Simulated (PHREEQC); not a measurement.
Dissolve 0.014 mol CaSO4, 0.00051 mol Na2HPO4 and 0.00495 mol MgSO4 per kg of water at 20 °C. Closed to the air; pH follows from the charge balance.

The numbers come from PHREEQC with the ion-association model, phreeqc.dat.

Question: Give the saturation index SI = log(IAP/K) of Gypsum (CaSO4:2H2O), Hydroxyapatite (Ca5(PO4)3OH), before anything precipitates. Which could form?

Answer: Gypsum -0.00; Hydroxyapatite +9.81. Supersaturated: Hydroxyapatite. (pH 7.72.)

A positive SI says that a solid can form, not how fast.
